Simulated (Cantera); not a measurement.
Source: NASA polynomial tables (part measured, part estimated), evaluated in Cantera. Values are per mole of reaction as written; species without (g) are pure solids or liquids, kept so even where they would boil at 1 bar.

Q: Between 300 and 1598 K, where is each reaction favourable under standard conditions?
- 2 SrF₂ + H₂O₂(g) → 2 F₂(g) + H₂(g) + 2 SrO

A: 
- 2 SrF₂ + H₂O₂(g) → 2 F₂(g) + H₂(g) + 2 SrO: ΔG° is 1313 kJ at 300 K and 1004 kJ at 1598 K; it stays positive (K < 1). ΔH° is 1338 kJ and ΔS° 209 J/K at 1598 K.
